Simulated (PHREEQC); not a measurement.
Consider water at 25 °C with 0.0086 mol MnSO4 and 0.009 mol MgSO4 per kg of water. It is in equilibrium with CO2 at log p = -2 (atm). Otherwise closed; pH follows from the charge balance.

The numbers come from PHREEQC with the ion-association model, wateq4f.dat.

**Question.** Give the saturation index SI = log(IAP/K) of Epsomite (MgSO4:7H2O), Magnesite (MgCO3), Rhodochrosite (MnCO3), before anything precipitates. Which could form?

**Answer.** Epsomite -2.69; Magnesite -4.80; Rhodochrosite -1.67. All of them are undersaturated. (pH 4.94.)
